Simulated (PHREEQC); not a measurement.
PHREEQC input (Pitzer model, pitzer.dat):

```
SOLUTION 1
  temp 25
  units mol/kgw
  pH 7 charge
  Cl 0.74
  Na 0.74
  S(6) 0.48
  K 0.96
  Si 0.00077
END
```

Output (species under 1e-10 mol/kgw left out):

```
Initial solution 1.

-----------------------------Solution composition------------------------------

	Elements           Molality       Moles

	Cl                7.400e-01   7.400e-01
	K                 9.600e-01   9.600e-01
	Na                7.400e-01   7.400e-01
	S(6)              4.800e-01   4.800e-01
	Si                7.700e-04   7.700e-04

----------------------------Description of solution----------------------------

                                       pH  =   6.648      Charge balance
                                       pe  =   4.000
    Specific Conductance (µS/cm,  25°C)  = 105200
                        Density (g/cm³)  =   1.08588
                               Volume (L)  =   1.03784
                        Activity of water  =   0.960
                 Ionic strength (mol/kgw)  =   2.180e+00
                       Mass of water (kg)  =   1.000e+00
                 Total alkalinity (eq/kg)  =   2.645e-15
                       Temperature (°C)  =  25.00
                  Electrical balance (eq)  =  -1.553e-10
 Percent error, 100*(Cat-|An|)/(Cat+|An|)  =  -0.00
                               Iterations  =  10
                         Gamma iterations  =   4
                      Osmotic coefficient  =   0.78299
                         Density of water  =   0.99704
                                  Total H  = 1.110155e+02
                                  Total O  = 5.742930e+01

----------------------------Distribution of species----------------------------

                                                    MacInnes  MacInnes
                                MacInnes       Log       Log       Log    mole V
   Species          Molality    Activity  Molality  Activity     Gamma  cm³/mol

   H+              3.561e-07   2.249e-07    -6.448    -6.648    -0.200      0.00
   OH-             7.062e-08   4.318e-08    -7.151    -7.365    -0.214     -0.37
   H2O             5.551e+01   9.596e-01     1.744    -0.018     0.000     18.07
Cl            7.400e-01
   Cl-             7.400e-01   4.231e-01    -0.131    -0.374    -0.243     19.34
K             9.600e-01
   K+              9.600e-01   4.642e-01    -0.018    -0.333    -0.316     10.42
Na            7.400e-01
   Na+             7.400e-01   3.881e-01    -0.131    -0.411    -0.280      0.21
S(6)          4.800e-01
   SO4-2           4.800e-01   2.351e-02    -0.319    -1.629    -1.310     21.59
   HSO4-           1.070e-06   5.037e-07    -5.971    -6.298    -0.327     41.45
Si            7.700e-04
   H4SiO4          7.686e-04   8.069e-04    -3.114    -3.093     0.021     52.08
   H3SiO4-         1.355e-06   5.289e-07    -5.868    -6.277    -0.409     29.34

------------------------------Saturation indices-------------------------------

  Phase               SI** log IAP   log K(298 K,   1 atm)

  Arcanite         -0.42     -2.30   -1.88  K2SO4
  Chalcedony        0.49     -3.06   -3.55  SiO2
  Glaserite        -0.87     -4.67   -3.80  NaK3(SO4)2
  H2O(g)           -1.52     -0.02    1.50  H2O
  Halite           -2.37     -0.78    1.58  NaCl
  Mirabilite       -1.39     -2.63   -1.24  Na2SO4:10H2O
  Misenite        -43.15    -53.96  -10.81  K8H6(SO4)7
  Quartz            0.92     -3.06   -3.98  SiO2
  SiO2(a)          -0.40     -3.06   -2.66  SiO2
  Sylvite          -1.61     -0.71    0.90  KCl
  Thenardite       -2.15     -2.45   -0.30  Na2SO4

**For a gas, SI = log10(fugacity). Fugacity = pressure * phi / 1 atm.
  For ideal gases, phi = 1.
```

No solid was allowed to form. In brines, pH and single-ion activities rest on the MacInnes convention. Rows of some solids may be left out of the saturation table. The pe isn't typed and stays at its default of 4, so the indices of metals, sulfur and redox gases mean little.
